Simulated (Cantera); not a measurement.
Source: NASA polynomial tables (part measured, part estimated), evaluated in Cantera. Values are per mole of reaction as written; species without (g) are pure solids or liquids, kept so even where they would boil at 1 bar.

3 KHF₂ + N(g) → 3 K(g) + NH₃(g) + 6 F(g), with ΔH° = 3018.6 kJ and ΔS° = 1160.5 J/K at 300 K.

How far is the shortcut ΔG° ≈ ΔH°(300 K) − T·ΔS°(300 K) from the full temperature-dependent value at 2525, 2550, 2575, 2600, 2625, 2650, 2675, 2700, 2725, 2750, 2775 K?


```csv
T (K),shortcut (kJ),full (kJ),difference (kJ),difference in log10 K,condensed phases
2525,88.2,544.7,-456.4,9.44,KHF₂(l)
2550,59.2,522.4,-463.2,9.49,KHF₂(l)
2575,30.2,500.2,-470.0,9.53,KHF₂(l)
2600,1.2,478.0,-476.8,9.58,KHF₂(l)
2625,-27.8,455.8,-483.6,9.62,KHF₂(l)
2650,-56.8,433.7,-490.5,9.67,KHF₂(l)
2675,-85.8,411.5,-497.4,9.71,KHF₂(l)
2700,-114.8,389.4,-504.2,9.75,KHF₂(l)
2725,-143.9,367.3,-511.1,9.80,KHF₂(l)
2750,-172.9,345.2,-518.0,9.84,KHF₂(l)
2775,-201.9,323.1,-524.9,9.88,KHF₂(l)
```
The shortcut ignores heat capacities and the phase changes listed.
